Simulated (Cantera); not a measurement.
A Cantera script and what it prints.

```python
import numpy as np
import cantera as ct

gas_names = """
    F FO FO2 F2 F2O FS2F,fluorodisu H HF HNO HNO2 HNO3 HOF HO2 HSO3F H2 H2F2 H2O H2O2 H2S H2SO4 H3F3
    H4F4 H5F5 H6F6 H7F7 N NF NF2 NF3 NH NH2 NH3 NH2OH NO NO2 NO3 N2 N2H2 N2H4 N2O O OH O2 O3 S SF SF2
    SF3 SF4 SF5 SF6 SH SN SO SOF2 SO2 SO2F2 SO3 S2 S2F2,thiothiony S2O S8
""".split()
cond_names = """
    H2O(s) H2O(L) H2SO4(L) S(cr1) S(cr2) S(L)
""".split()


def load(file, names, dense=False):
    # The tables refer to 1 bar. Condensed volumes are neglected.
    table = {s.name: s for s in ct.Species.list_from_file(file)}
    out = []
    for n in names:
        d = dict(table[n].input_data)
        d["thermo"] = dict(d["thermo"], **{"reference-pressure": 1e5})
        if dense:
            d["equation-of-state"] = {"model": "constant-volume", "density": "1e6 g/cm^3"}
        out.append(ct.Species.from_dict(d))
    return out


gas = ct.Solution(thermo="ideal-gas", species=load("nasa_gas.yaml", gas_names))
cond = {s.name: ct.Solution(thermo="fixed-stoichiometry", species=[s], name=s.name)
        for s in load("nasa_condensed.yaml", cond_names, dense=True)}
atoms = {
    'NF3': {'N': 1, 'F': 3},
    'H2': {'H': 2},
    'O2': {'O': 2},
    'SO2': {'S': 1, 'O': 2},
}
top_T = {}  # K; cautious upper limits of use, not melting points


def equilibrate(T, P, feed):
    n = {}
    for name, mol in feed.items():
        for a, k in atoms[name].items():
            n[a] = n.get(a, 0.0) + k * mol
    gas.TPX = T, P, n
    mass = sum(n.values()) * gas.mean_molecular_weight
    gas.equilibrate("TP")
    valid = [c for c in cond.values() if c.min_temp <= T <= top_T.get(c.name, c.max_temp)]
    mix = ct.Mixture([(gas, mass / gas.mean_molecular_weight)] + [(c, 0.0) for c in valid])
    mix.T, mix.P = T, P
    mix.equilibrate("TP", solver="vcs", rtol=1e-11, max_steps=5000)
    return mix


results = []
feed = {'NF3': 1, 'H2': 0.14, 'O2': 5.2, 'SO2': 0.069}  # mol
T = 3450  # K
P = 5200  # Pa
mix = equilibrate(T, P, feed)
results.append((T, P, feed, dict(zip(mix.species_names, mix.species_moles))))
x = sorted(zip(gas.X, gas.species_names), reverse=True)
print(f"T = {T:g} K  P = {P:g} Pa  gas = {mix.phase_moles(0):.4g} mol")
print("   x: " + "  ".join(f"{s} {v:.3e}" for v, s in x if v > 0.001))
print("   condensed (mol): " + ("  ".join(f"{mix.phase(i).name} {mix.phase_moles(i):.4g}"
      for i in range(1, mix.n_phases) if mix.phase_moles(i) > 1e-12) or "none"))
```

Result:

```
T = 3450 K  P = 5200 Pa  gas = 12.75 mol
   x: O 6.069e-01  F 2.192e-01  O2 1.018e-01  N2 3.363e-02  HF 1.607e-02  NO 1.103e-02  H 4.920e-03  SO 2.687e-03  S 2.072e-03
   condensed (mol): none
```

Method: chemical equilibrium by Gibbs-energy minimisation in Cantera with the NASA 1993 tables (ideal gas, pure condensed phases).
